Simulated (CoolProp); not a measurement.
R1234yf at 265.3 K and 12.1 MPa flows at 2.1 m/s in a round tube of 100 mm bore and 45 µm roughness, fully developed (64/Re and Nu = 3.66 if laminar; Colebrook and Gnielinski if turbulent). Each further row changes one setting.

Computed with CoolProp (reference Helmholtz-energy equation of state, Lemmon 2022).

```csv
case,Reynolds number,Darcy friction factor,pressure drop (Pa/m),heat-transfer coefficient (W/(m² K)),mass flow (kg/h)
as stated,977000,0.0169,___,___,73800
velocity 4.2 m/s,1950000,___,1820,___,148000
diameter 200 mm,1950000,0.0145,___,___,295000
```

Q: Fill in the missing entries.

A: 
- as stated, pressure drop (Pa/m): 462
- as stated, heat-transfer coefficient (W/(m² K)): 3550
- velocity 4.2 m/s, Darcy friction factor: 0.0166
- velocity 4.2 m/s, heat-transfer coefficient (W/(m² K)): 7010
- diameter 200 mm, pressure drop (Pa/m): 199
- diameter 200 mm, heat-transfer coefficient (W/(m² K)): 3170

Viscosity comes from a separate model (Bell 2016), an estimate that may be off by 10 % or more. Thermal conductivity comes from a separate model (Perkins 2011).
